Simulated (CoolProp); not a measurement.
Vapour-liquid equilibrium of R125 (1) + CF3OCH3 (HFE-143m) (2) at 0.871 MPa; x and y are mole fractions of (1).

Model: multi-fluid Helmholtz-energy mixture model, Lemmon 2005 and Akasaka 2012; pair parameters Bell 2016, in CoolProp.

```tsv
x	bubble temperature (°C)	y at the bubble point	dew temperature at overall composition x (°C)	liquid density (mol/L)
0.05	?	?	38.9	10.42
0.2	32.3	0.321	35.4	10.51
0.35	27.0	0.512	?	10.58
0.5	22.0	0.667	27.3	10.63
0.65	?	0.792	22.6	10.66
0.8	?	0.893	?	10.67
0.95	9.7	0.976	10.9	10.66
```

Complete the blanks.


- 0.05, bubble temperature (°C): 38.0
- 0.05, y at the bubble point: 0.087
- 0.35, dew temperature at overall composition x (°C): 31.5
- 0.65, bubble temperature (°C): 17.5
- 0.8, bubble temperature (°C): 13.4
- 0.8, dew temperature at overall composition x (°C): 17.2

No azeotrope shows between x = 0.05 and 0.95.

Pair parameters are fitted to limited data, so mixtures are less certain than the pure fluids.
